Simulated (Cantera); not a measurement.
**Adiabatic ignition**

An adiabatic, constant-volume homogeneous reactor starts with C2H4 : O2 : N2 = 1 : 2.73 : 10.3 (molar parts), equivalence ratio 1.1, at 1025 K and 1100000 Pa.

Cantera simulation using GRI-Mech 3.0 (53 species, 325 reactions); the numbers are that mechanism's predictions, not measurements. GRI-Mech 3.0 was tuned for natural gas; its chemistry of ethylene as a main component is partial and can be far from experiment. Above 3000 K some thermodynamic fits are extrapolated.

| t (s) | T (K) | P (bar) | x C2H4 | x O2 | x CH3 | x CO2 | x C2H6 |
|---|---|---|---|---|---|---|---|
| 9.00e-6 | 1025 | 11.0 | 0.0713 | 0.195 | <1e-12 | <1e-12 | <1e-12 |
| 1.84e-5 | 1025 | 11.0 | 0.0713 | 0.195 | <1e-12 | <1e-12 | <1e-12 |
| 3.77e-5 | 1025 | 11.0 | 0.0713 | 0.195 | <1e-12 | <1e-12 | <1e-12 |
| 7.72e-5 | 1025 | 11.0 | 0.0713 | 0.195 | <1e-12 | <1e-12 | <1e-12 |
| 0.000158 | 1025 | 11.0 | 0.0713 | 0.195 | <1e-12 | <1e-12 | <1e-12 |
| 0.000324 | 1025 | 11.0 | 0.0713 | 0.195 | <1e-12 | <1e-12 | <1e-12 |
| 0.000663 | 1025 | 11.0 | 0.0713 | 0.195 | <1e-12 | <1e-12 | <1e-12 |
| 0.00136 | 1025 | 11.0 | 0.0713 | 0.195 | <1e-12 | <1e-12 | <1e-12 |
| 0.00278 | 1025 | 11.0 | 0.0713 | 0.195 | <1e-12 | <1e-12 | <1e-12 |
| 0.00569 | 1025 | 11.0 | 0.0713 | 0.195 | <1e-12 | <1e-12 | <1e-12 |
| 0.0117 | 1025 | 11.0 | 0.0713 | 0.195 | <1e-12 | <1e-12 | <1e-12 |
| 0.0239 | 1025 | 11.0 | 0.0713 | 0.195 | 2.27e-12 | <1e-12 | <1e-12 |
| 0.0488 | 3109 | 34.9 | <1e-12 | 0.00973 | 2.78e-12 | 0.0740 | <1e-12 |
| 0.100 | 3109 | 34.9 | <1e-12 | 0.00973 | 2.78e-12 | 0.0740 | <1e-12 |
x: mole fraction; the columns are a selection and need not sum to one.

The time of steepest temperature rise is 46.1 ms and the temperature at 0.100 s is 3109 K. The equilibrium temperature is 3109 K. The x(C2H4) at 0.100 s is <1e-12 (gas-phase equilibrium <1e-12) and the x(O2) at 0.100 s is 0.00973 (gas-phase equilibrium 0.00973). The x(CH3) at 0.100 s comes out as 2.78e-12 (gas-phase equilibrium 3.42e-12).
